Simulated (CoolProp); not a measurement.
The fluid at 293.15 K and 3.06 MPa flows at 2.1 m/s in a round tube of 4.6 mm bore and 1.5 µm roughness, fully developed (64/Re and Nu = 3.66 if laminar; Colebrook and Gnielinski if turbulent). The same conditions are run with several fluids, on thermodynamics alone (safety and materials aside).

Computed with CoolProp (reference Helmholtz-energy equation of state of each fluid (R125: Lemmon 2005; R124: de Vries 1995; R143a: Lemmon and Jacobsen 2000; water: Wagner 2002; R1234yf: Lemmon 2022)).

Rank R125, R124, R143a, water, R1234yf by Reynolds number, highest first.

R143a (76500), R125 (74000), R1234yf (66200), R124 (48200), water (9650)

```tsv
fluid	Darcy friction factor	pressure drop (Pa/m)	heat-transfer coefficient (W/(m² K))	mass flow (kg/h)
R125	0.0205	12200	4830	156
R124	0.0222	14700	4220	174
R143a	0.0204	9470	5140	122
water	0.0317	15200	9980	126
R1234yf	0.0209	11300	4580	141
```

Transport values come from each fluid's own correlations; those of R124, R143a, R1234yf are estimates that may be off by 10 % or more.
